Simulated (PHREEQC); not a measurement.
HCl is added in steps, without added water, to 1 kg of water holding 50 mmol/kgw HF, 0.27 mmol/kgw KOH and 2 mmol/kgw CuSO4, at 25 °C. Oxygen alone is held at its pressure in air (log pO2 = -0.68). The system is closed to CO2. Only these solids could form: Tenorite, Brochantite, Antlerite, Atacamite, Chalcanthite, CuF2:2H2O.

Base run: PHREEQC, ion-association model, wateq4f.dat. Each further column changes one thing. The table gives F- (mol/kgw).

```tsv
HCl added (mol)	base	HF from 0.05 to 0.01 mol/kgw	0.019 mol/kgw KBr added	diluted 100-fold with water	no solid may form
0	0.00541	0.00257	0.00564	0.000338	0.00541
0.002437	0.00451	0.00174	0.00473	0.000113	0.00451
0.007313	0.00322	0.000962	0.00341	4.86e-5	0.00322
0.00975	0.00278	0.000775	0.00295	3.82e-5	0.00278
0.01219	0.00243	0.000647	0.00258	3.17e-5	0.00243
0.01706	0.00193	0.000487	0.00205	2.38e-5	0.00193
0.0195	0.00175	0.000433	0.00185	2.12e-5	0.00175
0.02194	0.00160	0.000391	0.00169	1.92e-5	0.00160
0.02681	0.00136	0.000328	0.00144	1.62e-5	0.00136
0.02925	0.00127	0.000304	0.00134	1.50e-5	0.00127
0.03169	0.00119	0.000283	0.00125	1.40e-5	0.00119
0.03656	0.00105	0.000249	0.00111	1.24e-5	0.00105
0.039	0.000998	0.000236	0.00105	1.18e-5	0.000998
```

wateq4f.dat counts part of the HF as a dimer, H2F2, which phreeqc.dat doesn't know; its constant is uncertain.
